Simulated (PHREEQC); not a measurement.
Dissolve 0.0035 mol/kgw HF, 0.14 mol/kgw NaF, 1.6e-05 mol/kgw H4SiO4 and 0.032 mol/kgw KOH at 25 °C. Closed to the air; pH follows from the charge balance.

The numbers come from PHREEQC with the ion-association model, wateq4f.dat.

Q: Give the saturation index SI = log(IAP/K) of SiO2(a) (SiO2), Quartz (SiO2), Chalcedony (SiO2), before anything precipitates. Which could form?

A: SiO2(a) -4.82; Quartz -3.55; Chalcedony -3.98. All of them are undersaturated. (pH 12.31.)

SiF6-2 is the database's only silicon fluoride.

A positive SI says that a solid can form, not how fast.
